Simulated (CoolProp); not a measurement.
n-dodecane at 582.8 K and 1.07 MPa is throttled through a valve to 0.372 MPa with no heat exchange. Each further row changes one setting.

Model: reference Helmholtz-energy equation of state, Lemmon 2004, in CoolProp. It is a short technical equation, of lower accuracy than the large ones.

```
case                       temperature change (K)                       final phase  final density (kg/m³)
-------------------------  ----------------------  --------------------------------  ---------------------
as stated                                   -30.2                                 …                      …
outlet pressure 0.112 MPa                   -77.5                               gas                      …
outlet pressure 0.484 MPa                   -15.0  two-phase, vapour fraction 0.252                      …
```

Problem. Some entries are withheld; supply them.

Solution. 
- as stated, final phase: two-phase, vapour fraction 0.473
- as stated, final density (kg/m³): 34.5
- outlet pressure 0.112 MPa, final density (kg/m³): 4.89
- outlet pressure 0.484 MPa, final density (kg/m³): 78.6
